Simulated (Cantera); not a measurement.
## Dilute partial oxidation

A perfectly stirred reactor is fed with C₂H₆ : O₂ : N₂ = 0.0083 : 0.02 : 1 (molar parts), at 1.00 bar; it is held at 1500 K, and followed from long to short residence time.

Cantera simulation using GRI-Mech 3.0 (53 species, 325 reactions); the numbers are that mechanism's predictions, not measurements. The temperature is held fixed by assumption; the heat of reaction is taken as removed at once.

```
τ (s)     x C₂H₆      x O₂     x NO₂    x C₂H₂    x H₂O₂     x N₂O     x HCO
------  --------  --------  --------  --------  --------  --------  --------
12       1.61e-6   6.27e-5  1.19e-11  0.000482  2.58e-11  3.57e-10  1.36e-10
3.2      3.44e-6  0.000119  2.74e-11  0.000544  6.80e-11   1.08e-9  3.98e-10
0.87     6.32e-6  0.000203  6.07e-11  0.000558  1.60e-10   3.53e-9   1.33e-9
0.24     1.08e-5  0.000338  1.19e-10  0.000525  3.43e-10   1.05e-8   4.95e-9
0.065    1.89e-5  0.000584  2.06e-10  0.000458  7.44e-10   2.30e-8   2.01e-8
0.018    3.60e-5   0.00108  3.27e-10  0.000392   1.73e-9   3.22e-8   7.89e-8
0.0048   8.40e-5   0.00233  4.84e-10  0.000386   4.85e-9   2.52e-8   2.95e-7
0.0013  0.000275   0.00568  4.94e-10  0.000585   1.84e-8   1.30e-8   8.63e-7
```
x: mole fraction; the columns are a selection and need not sum to one.
